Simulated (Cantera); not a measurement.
A Cantera script and its output.

```python
import numpy as np
import cantera as ct

gas = ct.Solution("gri30.yaml")
gas.TPX = 1275, 1000000, {'C2H4': 1, 'O2': 1.5, 'N2': 5.64}
reactor = ct.IdealGasConstPressureReactor(gas, energy="on", clone=False)
net = ct.ReactorNet([reactor])
net.rtol, net.atol = 1e-08, 1e-16
show = ['C2H4', 'O2', 'C2H', 'OH', 'N2O', 'C2H2']
times = np.geomspace(8e-06, 0.2, 16)

steps = ct.SolutionArray(gas, extra=["t"])
rows = []
print(f"{'t/s':>10s}{'T/K':>9s}{'P/Pa':>11s}" + "".join(f"{s:>11s}" for s in show))
for t in times:
    while net.time < t:
        t_next = net.step()
        steps.append(gas.state, t=t_next)
    rows.append([np.interp(t, steps.t, y) for y in (steps.T, steps.P, *steps(*show).X.T)])
    print(f"{t:10.3e}{rows[-1][0]:9.1f}{rows[-1][1]:11.4g}" + "".join(f"{x:11.3e}" for x in rows[-1][2:]))
rate = np.gradient(steps.T, steps.t)
print("integrator steps:", len(steps.t))
if steps.T.max() > steps.T[0] + 200:
    print(f"time of steepest temperature rise: {steps.t[rate.argmax()]:.4e} s")
gas.TPX = 1275, 1000000, {'C2H4': 1, 'O2': 1.5, 'N2': 5.64}
gas.equilibrate("HP")
print(f"equilibrium (HP): T = {gas.T:.1f} K  " + "  ".join(f"{s} {gas[s].X[0]:.3e}" for s in show))
```

Output:

```
       t/s      T/K       P/Pa       C2H4         O2        C2H         OH        N2O       C2H2
 8.000e-06   1275.0      1e+06  1.228e-01  1.843e-01  3.473e-20  2.051e-12  1.465e-14  1.671e-07
 1.571e-05   1275.0      1e+06  1.228e-01  1.843e-01  1.305e-19  3.934e-12  3.300e-14  3.284e-07
 3.087e-05   1275.0      1e+06  1.228e-01  1.843e-01  7.144e-19  1.098e-11  9.606e-14  6.452e-07
 6.063e-05   1275.0      1e+06  1.228e-01  1.843e-01  8.469e-18  6.623e-11  5.739e-13  1.270e-06
 1.191e-04   1275.0      1e+06  1.228e-01  1.843e-01  9.591e-16  3.693e-09  1.914e-11  2.632e-06
 2.339e-04   2669.9      1e+06  7.324e-11  7.572e-06  6.627e-10  9.363e-04  7.670e-08  1.451e-07
 4.595e-04   2670.5      1e+06  2.437e-15  7.910e-06  2.293e-14  9.564e-04  3.957e-08  4.907e-12
 9.025e-04   2671.4      1e+06  2.299e-15  7.991e-06  2.181e-14  9.614e-04  2.812e-08  4.644e-12
 1.773e-03   2671.7      1e+06  2.260e-15  8.021e-06  2.151e-14  9.633e-04  2.508e-08  4.571e-12
 3.482e-03   2671.7      1e+06  2.254e-15  8.026e-06  2.147e-14  9.636e-04  2.468e-08  4.561e-12
 6.840e-03   2671.7      1e+06  2.254e-15  8.026e-06  2.147e-14  9.636e-04  2.467e-08  4.561e-12
 1.344e-02   2671.7      1e+06  2.254e-15  8.026e-06  2.147e-14  9.636e-04  2.467e-08  4.561e-12
 2.639e-02   2671.7      1e+06  2.254e-15  8.026e-06  2.147e-14  9.636e-04  2.467e-08  4.561e-12
 5.184e-02   2671.7      1e+06  2.254e-15  8.026e-06  2.147e-14  9.636e-04  2.467e-08  4.561e-12
 1.018e-01   2671.7      1e+06  2.254e-15  8.026e-06  2.147e-14  9.636e-04  2.467e-08  4.561e-12
 2.000e-01   2671.7      1e+06  2.254e-15  8.026e-06  2.147e-14  9.636e-04  2.467e-08  4.561e-12
integrator steps: 1763
time of steepest temperature rise: 1.5527e-04 s
equilibrium (HP): T = 2671.7 K  C2H4 2.467e-15  O2 8.026e-06  C2H 2.349e-14  OH 9.636e-04  N2O 2.467e-08  C2H2 4.990e-12
```

Computed with Cantera and GRI-Mech 3.0 (53 species, 325 reactions). GRI-Mech 3.0 was tuned for natural gas; its chemistry of ethylene as a main component is partial and can be far from experiment.
